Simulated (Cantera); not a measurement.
Source: NASA polynomial tables (part measured, part estimated), evaluated in Cantera. Values are per mole of reaction as written; species without (g) are pure solids or liquids, kept so even where they would boil at 1 bar. VO: taken at fixed stoichiometry.

2 V2O3 + N(g) = NO2(g) + 4 VO, with ΔH° = 271.9 kJ and ΔS° = 46.7 J/K at 300 K.

### Question
How far is the shortcut ΔG° ≈ ΔH°(300 K) − T·ΔS°(300 K) from the full temperature-dependent value at 750, 800, 850, 900, 950, 1000, 1050, 1100 K?

### Answer
| T (K) | shortcut (kJ) | full (kJ) | difference (kJ) | difference in log10 K |
|---|---|---|---|---|
| 750 | 236.9 | 240.6 | -3.7 | 0.26 |
| 800 | 234.6 | 239.0 | -4.4 | 0.29 |
| 850 | 232.2 | 237.4 | -5.2 | 0.32 |
| 900 | 229.9 | 235.8 | -5.9 | 0.34 |
| 950 | 227.6 | 234.3 | -6.7 | 0.37 |
| 1000 | 225.2 | 232.7 | -7.5 | 0.39 |
| 1050 | 222.9 | 231.1 | -8.2 | 0.41 |
| 1100 | 220.6 | 229.6 | -9.0 | 0.43 |
The shortcut ignores the heat-capacity change of the reaction.
